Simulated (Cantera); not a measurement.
An adiabatic, constant-pressure homogeneous reactor starts with C2H4 : O2 : N2 = 1 : 2.73 : 10.3 (molar parts), at 1600 K and 4.93 atm. Integrator tolerance rtol = 1e-08.

Computed with Cantera and GRI-Mech 3.0 (53 species, 325 reactions). GRI-Mech 3.0 was tuned for natural gas; its chemistry of ethylene as a main component is partial and can be far from experiment. Above 3000 K some thermodynamic fits are extrapolated.

Task: What does this change do: C2H4 1 to 2.8 parts?

Result: 
| quantity | before | after |
|---|---|---|
| time of steepest temperature rise | 5.62 µs | 3.91 µs |
| temperature at 2.00 s | 3002 K | 2498 K |
| equilibrium temperature | 3002 K | 2498 K |
| x(C2H4) at 2.00 s | <1e-12 (gas-phase equilibrium <1e-12) | 1.11e-7 (gas-phase equilibrium 1.12e-7) |
| x(O2) at 2.00 s | 0.0154 (gas-phase equilibrium 0.0154) | <1e-12 (gas-phase equilibrium <1e-12) |
| x(CO2) at 2.00 s | 0.0606 (gas-phase equilibrium 0.0606) | 5.99e-6 (gas-phase equilibrium 6.06e-6) |
| x(C2H2) at 2.00 s | <1e-12 (gas-phase equilibrium <1e-12) | 0.000119 (gas-phase equilibrium 0.000120) |
| x(CH2) at 2.00 s | <1e-12 (gas-phase equilibrium <1e-12) | 1.44e-7 (gas-phase equilibrium 1.46e-7) |
| x(H2) at 2.00 s | 0.0169 (gas-phase equilibrium 0.0169) | 0.255 (gas-phase equilibrium 0.255) |
| x(H) at 2.00 s | 0.00929 (gas-phase equilibrium 0.00929) | 0.00567 (gas-phase equilibrium 0.00567) |
